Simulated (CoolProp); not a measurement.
The fluid at 491.08 K and 1.12 MPa is throttled through a valve to 0.0261 MPa with no heat exchange. The same conditions are run with several fluids, on thermodynamics alone (safety and materials aside).

Computed with CoolProp (reference Helmholtz-energy equation of state of each fluid (tetrahydrofuran: Fiedler 2023; dry air: Lemmon 2000; propylene: Lemmon 2013; isobutene: Lemmon 2005; 1-butene: Lemmon 2005)). Blends and air are pseudo-pure fits.

Task: Rank tetrahydrofuran, dry air, propylene, isobutene, 1-butene by temperature change (K), highest first.

Result: dry air (-0.6), propylene (-4.9), isobutene (-6.2), 1-butene (-6.4), tetrahydrofuran (-10.5)

```tsv
fluid	final density (kg/m³)
tetrahydrofuran	0.472
dry air	0.185
propylene	0.272
isobutene	0.364
1-butene	0.364
```
